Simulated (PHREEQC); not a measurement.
**Hard or scaling water (model solution)**

Dissolve 0.048 mmol/kgw CaSO4 and 5 mmol/kgw Na2HPO4 at 80 °C. Closed to the air; pH follows from the charge balance.

Computed with PHREEQC (ion-association model, wateq4f.dat).

Task: Give the saturation index SI = log(IAP/K) of Hydroxyapatite (Ca5(PO4)3OH), Gypsum (CaSO4:2H2O), before anything precipitates. Which could form?

Result: Hydroxyapatite +6.76; Gypsum -5.26. Supersaturated: Hydroxyapatite. (pH 8.51.)

H3PO4, which wateq4f.dat lacks, is added to it with the constant of phreeqc.dat. At this temperature some constants are extrapolated from 25 °C, and those without enthalpy data are left unchanged.
